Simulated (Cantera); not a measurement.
A Cantera script and what it prints.

```python
import numpy as np
import cantera as ct

gas_names = """
    C CCL CCLF3 CCL2 CCL2F2 CCL3 CCL3F CCL4 CF CF2 CF3 CF4 CH CHCL CHCLF2 CHCL2F CHCL3 CHF3 CH2 CH2CLF
    CH2CL2 CH2F2 CH3 CH3CL CH3F CH4 C2 C2CL2 C2CL4 C2CL6 C2F2 C2F4 C2H C2HCL C2HF C2H2,acetylene
    C2H2,vinylidene C2H3,vinyl C2H4 C2H5 C2H6 C3 C3H3,propargyl C3H4,allene C3H4,propyne C3H4,cyclo-
    C3H5,allyl C3H6,propylene C3H6,cyclo- C3H7,n-propyl C3H7,i-propyl C3H8 C4 C4H2 C4H4,1,3-cyclo-
    C4H6,butadiene C4H6,2-butyne C4H6,cyclo- C4H8,1-butene C4H8,cis2-buten C4H8,tr2-butene
    C4H8,isobutene C4H8,cyclo- C4H9,n-butyl C4H9,i-butyl C4H9,s-butyl C4H9,t-butyl C4H10,isobutane
    C4H10,n-butane C5 C5H6,1,3cyclo- C5H8,cyclo- C5H10,1-pentene C5H10,cyclo- C5H11,pentyl
    C5H11,t-pentyl C5H12,n-pentane C5H12,i-pentane CH3C(CH3)2CH3 C6H2 C6H5,phenyl C6H6 C6H10,cyclo-
    C6H12,1-hexene C6H12,cyclo- C6H13,n-hexyl C7H7,benzyl C7H8 C7H14,1-heptene C7H15,n-heptyl
    C7H16,n-heptane C8H8,styrene C8H10,ethylbenz C8H16,1-octene C8H17,n-octyl C8H18,isooctane
    C8H18,n-octane C9H19,n-nonyl C10H8,naphthale C10H21,n-decyl C12H9,o-bipheny C12H10,bipheny CL CLF
    CLF3 CL2 F F2 H HCL HF H2 H2F2 H3F3 H4F4 H5F5 H6F6 H7F7 Si SiC SiC2 SiC4H12 SiCL SiCL2 SiCL3 SiCL4
    SiF SiF2 SiF3 SiF4 SiH SiHCL3 SiHF3 SiH2 SiH2CL2 SiH2F2 SiH3 SiH3CL SiH3F SiH4 Si2 Si2C Si3
""".split()
cond_names = """
    C(gr) C6H6(L) C7H8(L) C8H18(L),n-octa Si(cr) Si(L) SiC(b)
""".split()


def load(file, names, dense=False):
    # The tables refer to 1 bar. Condensed volumes are neglected.
    table = {s.name: s for s in ct.Species.list_from_file(file)}
    out = []
    for n in names:
        d = dict(table[n].input_data)
        d["thermo"] = dict(d["thermo"], **{"reference-pressure": 1e5})
        if dense:
            d["equation-of-state"] = {"model": "constant-volume", "density": "1e6 g/cm^3"}
        out.append(ct.Species.from_dict(d))
    return out


gas = ct.Solution(thermo="ideal-gas", species=load("nasa_gas.yaml", gas_names))
cond = {s.name: ct.Solution(thermo="fixed-stoichiometry", species=[s], name=s.name)
        for s in load("nasa_condensed.yaml", cond_names, dense=True)}
atoms = {
    'SiF4': {'Si': 1, 'F': 4},
    'HCl': {'H': 1, 'CL': 1},
    'H2': {'H': 2},
    'CH4': {'C': 1, 'H': 4},
}
top_T = {'C(gr)': 4500, 'SiC(b)': 3050}  # K; cautious upper limits of use, not melting points


def equilibrate(T, P, feed):
    n = {}
    for name, mol in feed.items():
        for a, k in atoms[name].items():
            n[a] = n.get(a, 0.0) + k * mol
    gas.TPX = T, P, n
    mass = sum(n.values()) * gas.mean_molecular_weight
    gas.equilibrate("TP")
    valid = [c for c in cond.values() if c.min_temp <= T <= top_T.get(c.name, c.max_temp)]
    mix = ct.Mixture([(gas, mass / gas.mean_molecular_weight)] + [(c, 0.0) for c in valid])
    mix.T, mix.P = T, P
    mix.equilibrate("TP", solver="gibbs", rtol=1e-10, max_steps=50000)
    return mix


results = []
feed = {'SiF4': 1, 'HCl': 1.9, 'H2': 820, 'CH4': 1.1}  # mol
P = 230  # Pa
for T in [1148, 1223, 1298, 1373, 1448, 1523, 1598, 1673, 1748, 1823, 1898, 1973, 2048, 2123]:
    mix = equilibrate(T, P, feed)
    results.append((T, P, feed, dict(zip(mix.species_names, mix.species_moles))))
    x = sorted(zip(gas.X, gas.species_names), reverse=True)
    print(f"T = {T:g} K  P = {P:g} Pa  gas = {mix.phase_moles(0):.4g} mol")
    print("   x: " + "  ".join(f"{s} {v:.3e}" for v, s in x if v > 0.001))
    print("   condensed (mol): " + ("  ".join(f"{mix.phase(i).name} {mix.phase_moles(i):.4g}"
          for i in range(1, mix.n_phases) if mix.phase_moles(i) > 1e-12) or "none"))
```

Output:

```
T = 1148 K  P = 230 Pa  gas = 825.2 mol
   x: H2 9.959e-01  HCL 2.302e-03  SiF4 1.005e-03
   condensed (mol): C(gr) 0.9232  SiC(b) 0.1319
T = 1223 K  P = 230 Pa  gas = 825.4 mol
   x: H2 9.954e-01  HCL 2.302e-03  HF 1.331e-03
   condensed (mol): C(gr) 0.8158  SiC(b) 0.2589
T = 1298 K  P = 230 Pa  gas = 825.6 mol
   x: H2 9.947e-01  HCL 2.301e-03  HF 2.266e-03
   condensed (mol): C(gr) 0.64  SiC(b) 0.4441
T = 1373 K  P = 230 Pa  gas = 825.8 mol
   x: H2 9.939e-01  HF 3.333e-03  HCL 2.300e-03
   condensed (mol): C(gr) 0.4303  SiC(b) 0.6574
T = 1448 K  P = 230 Pa  gas = 826.1 mol
   x: H2 9.931e-01  HF 4.146e-03  HCL 2.300e-03
   condensed (mol): C(gr) 0.262  SiC(b) 0.8239
T = 1523 K  P = 230 Pa  gas = 826.3 mol
   x: H2 9.926e-01  HF 4.513e-03  HCL 2.298e-03
   condensed (mol): C(gr) 0.1744  SiC(b) 0.9019
T = 1598 K  P = 230 Pa  gas = 826.5 mol
   x: H2 9.918e-01  HF 4.630e-03  HCL 2.296e-03  H 1.105e-03
   condensed (mol): C(gr) 0.1257  SiC(b) 0.927
T = 1673 K  P = 230 Pa  gas = 827.1 mol
   x: H2 9.905e-01  HF 4.662e-03  H 2.363e-03  HCL 2.292e-03
   condensed (mol): C(gr) 0.07297  SiC(b) 0.9312
T = 1748 K  P = 230 Pa  gas = 828.1 mol
   x: H2 9.881e-01  H 4.736e-03  HF 4.660e-03  HCL 2.285e-03
   condensed (mol): SiC(b) 0.9194
T = 1823 K  P = 230 Pa  gas = 829.9 mol
   x: H2 9.838e-01  H 8.961e-03  HF 4.615e-03  HCL 2.272e-03
   condensed (mol): SiC(b) 0.8547
T = 1898 K  P = 230 Pa  gas = 833 mol
   x: H2 9.764e-01  H 1.611e-02  HF 4.572e-03  HCL 2.250e-03
   condensed (mol): SiC(b) 0.6723
T = 1973 K  P = 230 Pa  gas = 838.4 mol
   x: H2 9.641e-01  H 2.763e-02  HF 4.527e-03  HCL 2.215e-03
   condensed (mol): SiC(b) 0.175
T = 2048 K  P = 230 Pa  gas = 846.3 mol
   x: H2 9.460e-01  H 4.541e-02  HF 4.589e-03  HCL 2.165e-03
   condensed (mol): none
T = 2123 K  P = 230 Pa  gas = 857.9 mol
   x: H2 9.197e-01  H 7.174e-02  HF 4.593e-03  HCL 2.093e-03  Si 1.044e-03
   condensed (mol): none
```

Equilibrium computed with Cantera from the NASA thermochemical tables; the gas is ideal and each condensed phase is pure. The tables' values for SiF2, SiF3, SiF are old estimates; treat these amounts as uncertain.
